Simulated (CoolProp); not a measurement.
The fluid at 298.15 K and 8.4 MPa flows at 15 m/s in a round tube of 25 mm bore and 15 µm roughness, fully developed (64/Re and Nu = 3.66 if laminar; Colebrook and Gnielinski if turbulent). The same conditions are run with several fluids, on thermodynamics alone (safety and materials aside).

Computed with CoolProp (reference Helmholtz-energy equation of state of each fluid (CHF3 (R23): Penoncello 2003; sulfur hexafluoride: Guder 2009; n-octane: Beckmüller 2019; R134a: Tillner-Roth 1994; R227EA: Lemmon 2016)).

Task: Rank CHF3 (R23), sulfur hexafluoride, n-octane, R134a, R227EA by Reynolds number, highest first.

Result: CHF3 (R23) (4610000), sulfur hexafluoride (3510000), R134a (2110000), R227EA (1890000), n-octane (475000)

```csv
fluid,Darcy friction factor,pressure drop (Pa/m),heat-transfer coefficient (W/(m² K)),mass flow (kg/h)
CHF3 (R23),0.0175,74000,42800,24900
sulfur hexafluoride,0.0175,118000,32700,39600
n-octane,0.0183,58100,17000,18700
R134a,0.0176,98800,31600,33000
R227EA,0.0176,114000,25100,38200
```

Transport values come from each fluid's own correlations; those of R134a, R227EA are estimates that may be off by 10 % or more.
